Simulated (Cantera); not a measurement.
Cantera with NASA thermochemical tables; ideal gases at 1 bar, condensed phases pure. Values are per mole of reaction as written; species without (g) are pure solids or liquids, kept so even where they would boil at 1 bar.

**Question.** Between 600 and 850 K, where is each reaction favourable under standard conditions?
- 2 CsOH + 2 HCl(g) ⇌ 2 H2(g) + O2(g) + 2 CsCl
- 3 HCl(g) + 3 Cs + O3(g) ⇌ 3 Cl(g) + 3 CsOH

**Answer.** 
- 2 CsOH + 2 HCl(g) ⇌ 2 H2(g) + O2(g) + 2 CsCl: ΔG° is 79 kJ at 600 K and 68 kJ at 850 K; it stays positive (K < 1). ΔH° is 110 kJ and ΔS° 50 J/K at 850 K.
- 3 HCl(g) + 3 Cs + O3(g) ⇌ 3 Cl(g) + 3 CsOH: ΔG° is -600 kJ at 600 K and -562 kJ at 850 K; it stays negative (K > 1). ΔH° is -679 kJ and ΔS° -137 J/K at 850 K.
